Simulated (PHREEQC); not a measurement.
PHREEQC input (ion-association model, wateq4f.dat):

```
SOLUTION 1
  temp 83
  units mol/kgw
  pH 7 charge
  F 0.14
  K 0.14
  Cl 0.000122
  Ni 6.1e-05
END
```

Output:

```
Initial solution 1.

-----------------------------Solution composition------------------------------

	Elements           Molality       Moles

	Cl                1.220e-04   1.220e-04
	F                 1.400e-01   1.400e-01
	K                 1.400e-01   1.400e-01
	Ni                6.100e-05   6.100e-05

----------------------------Description of solution----------------------------

                                       pH  =   7.609      Charge balance
                                       pe  =   4.000
                        Activity of water  =   0.995
                 Ionic strength (mol/kgw)  =   1.401e-01
                       Mass of water (kg)  =   1.000e+00
                 Total alkalinity (eq/kg)  =   8.548e-18
                       Temperature (°C)  =  83.00
                  Electrical balance (eq)  =   1.354e-17
 Percent error, 100*(Cat-|An|)/(Cat+|An|)  =   0.00
                               Iterations  =   5
                                  Total H  = 1.110125e+02
                                  Total O  = 5.550623e+01

----------------------------Distribution of species----------------------------

                                               Log       Log       Log    mole V
   Species          Molality    Activity  Molality  Activity     Gamma  cm³/mol

   OH-             1.586e-05   1.125e-05    -4.800    -4.949    -0.149     (0)
   H+              3.101e-08   2.460e-08    -7.508    -7.609    -0.101      0.00
   H2O             5.551e+01   9.952e-01     1.744    -0.002     0.000     18.58
Cl            1.220e-04
   Cl-             1.220e-04   8.696e-05    -3.914    -4.061    -0.147     (0)
   NiCl+           2.866e-09   2.113e-09    -8.543    -8.675    -0.133     (0)
   NiCl2           6.459e-13   6.670e-13   -12.190   -12.176     0.014     (0)
F             1.400e-01
   F-              1.399e-01   9.927e-02    -0.854    -1.003    -0.149     (0)
   NiF+            2.599e-05   1.916e-05    -4.585    -4.718    -0.133     (0)
   HF              1.119e-05   1.156e-05    -4.951    -4.937     0.014     (0)
   HF2-            6.869e-06   4.873e-06    -5.163    -5.312    -0.149     (0)
   H2F2            3.385e-11   3.496e-11   -10.470   -10.456     0.014     (0)
H(0)          5.117e-27
   H2              2.558e-27   2.642e-27   -26.592   -26.578     0.014     (0)
K             1.400e-01
   K+              1.400e-01   9.979e-02    -0.854    -1.001    -0.147     (0)
Ni            6.100e-05
   Ni+2            3.278e-05   9.672e-06    -4.484    -5.014    -0.530     (0)
   NiF+            2.599e-05   1.916e-05    -4.585    -4.718    -0.133     (0)
   NiOH+           2.226e-06   1.641e-06    -5.652    -5.785    -0.133     (0)
   NiCl+           2.866e-09   2.113e-09    -8.543    -8.675    -0.133     (0)
   Ni(OH)2         1.533e-09   1.583e-09    -8.815    -8.801     0.014     (0)
   Ni(OH)3-        8.687e-13   6.403e-13   -12.061   -12.194    -0.133     (0)
   NiCl2           6.459e-13   6.670e-13   -12.190   -12.176     0.014     (0)
O(0)          5.353e-24
   O2              2.677e-24   2.764e-24   -23.572   -23.558     0.014     (0)

------------------------------Saturation indices-------------------------------

  Phase               SI** log IAP   log K(356 K,   1 atm)

  Bunsenite         0.61     10.20    9.59  NiO
  H2(g)           -23.22    -26.58   -3.36  H2
  H2O(g)           -0.26     -0.00    0.25  H2O
  Ni(OH)2          -4.24     10.20   14.43  Ni(OH)2
  O2(g)           -20.45    -23.56   -3.11  O2

**For a gas, SI = log10(fugacity). Fugacity = pressure * phi / 1 atm.
  For ideal gases, phi = 1.
```

Precipitation was switched off in this run. Species that the database lacks are ignored. At this temperature some constants are extrapolated from 25 °C, and those without enthalpy data are left unchanged. Rows of some solids may be left out of the saturation table. The pe isn't typed and stays at its default of 4, so the indices of metals, sulfur and redox gases mean little. Solids whose constants lack an enthalpy keep their 25 °C log K in the table.
